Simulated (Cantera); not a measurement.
A perfectly stirred reactor is fed with C2H6 : O2 : N2 = 0.0055 : 0.003 : 1 (molar parts), equivalence ratio 6.4, at 600000 Pa; it is held at 1548 K, and followed from long to short residence time.

Model: GRI-Mech 3.0 (53 species, 325 reactions), integrated in Cantera. GRI-Mech 3.0 stops at C3 and has no aromatics, soot or wall deposition, so with more carbon than oxygen in the feed, carbon stays in small species such as C2H2 where larger ones or solid carbon would form.

Task: What does this change do: temperature 1548 to 1175 K?

Result: 
```tsv
quantity	before	after
x(C2H6) at τ = 12.0 s	5.21e-7	4.70e-5
x(O2) at τ = 12.0 s	4.32e-6	3.28e-5
x(CO) at τ = 12.0 s	0.00367	0.00391
x(CH2CO) at τ = 12.0 s	2.22e-7	1.31e-5
x(C2H2) at τ = 12.0 s	0.00291	0.00109
x(C2H6) at τ = 0.140 s	2.14e-5	0.000420
x(O2) at τ = 0.140 s	0.000170	0.000342
x(CO) at τ = 0.140 s	0.00243	0.00330
x(CH2CO) at τ = 0.140 s	6.05e-6	8.65e-5
x(C2H2) at τ = 0.140 s	0.00281	0.000602
```
